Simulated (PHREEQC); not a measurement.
PHREEQC input (ion-association model, wateq4f.dat):

```
SOLUTION 1
  temp 20
  units mol/kgw
  pH 7 charge
  S(6) 0.018
  Ni 0.018
END
```

Output (species under 1e-08 mol/kgw left out):

```
Initial solution 1.

-----------------------------Solution composition------------------------------

	Elements           Molality       Moles

	Ni                1.800e-02   1.800e-02
	S(6)              1.800e-02   1.800e-02

----------------------------Description of solution----------------------------

                                       pH  =   6.212      Charge balance
                                       pe  =   4.000
                        Activity of water  =   0.999
                 Ionic strength (mol/kgw)  =   4.851e-02
                       Mass of water (kg)  =   1.000e+00
                 Total alkalinity (eq/kg)  =  -8.862e-18
                       Temperature (°C)  =  20.00
                  Electrical balance (eq)  =   1.181e-14
 Percent error, 100*(Cat-|An|)/(Cat+|An|)  =   0.00
                               Iterations  =   5
                                  Total H  = 1.110124e+02
                                  Total O  = 5.557822e+01

----------------------------Distribution of species----------------------------

                                               Log       Log       Log    mole V
   Species          Molality    Activity  Molality  Activity     Gamma  cm³/mol

   H+              7.162e-07   6.131e-07    -6.145    -6.212    -0.068      0.00
   OH-             1.358e-08   1.107e-08    -7.867    -7.956    -0.089     (0)
   H2O             5.551e+01   9.995e-01     1.744    -0.000     0.000     18.05
Ni            1.800e-02
   Ni+2            1.213e-02   5.598e-03    -1.916    -2.252    -0.336     (0)
   NiSO4           5.868e-03   5.934e-03    -2.232    -2.227     0.005     (0)
   Ni(SO4)2-2      4.096e-06   1.891e-06    -5.388    -5.723    -0.336     (0)
   NiOH+           1.069e-06   8.811e-07    -5.971    -6.055    -0.084     (0)
S(6)          1.800e-02
   SO4-2           1.212e-02   5.679e-03    -1.916    -2.246    -0.329     (0)
   NiSO4           5.868e-03   5.934e-03    -2.232    -2.227     0.005     (0)
   Ni(SO4)2-2      4.096e-06   1.891e-06    -5.388    -5.723    -0.336     (0)
   HSO4-           3.692e-07   3.042e-07    -6.433    -6.517    -0.084     (0)

------------------------------Saturation indices-------------------------------

  Phase               SI** log IAP   log K(293 K,   1 atm)

  Bunsenite        -2.58     10.17   12.75  NiO
  H2(g)           -20.42    -23.55   -3.13  H2
  H2O(g)           -1.64     -0.00    1.64  H2O
  Morenosite       -2.10     -4.50   -2.40  NiSO4:7H2O
  Ni(OH)2          -0.25     10.17   10.42  Ni(OH)2
  Ni4(OH)6SO4      -5.98     26.02   32.00  Ni4(OH)6SO4
  O2(g)           -44.06    -46.92   -2.85  O2
  Retgersite       -2.45     -4.50   -2.05  NiSO4:6H2O

**For a gas, SI = log10(fugacity). Fugacity = pressure * phi / 1 atm.
  For ideal gases, phi = 1.
```

Precipitation was switched off in this run. Rows of some solids may be left out of the saturation table. The pe isn't typed and stays at its default of 4, so the indices of metals, sulfur and redox gases mean little.
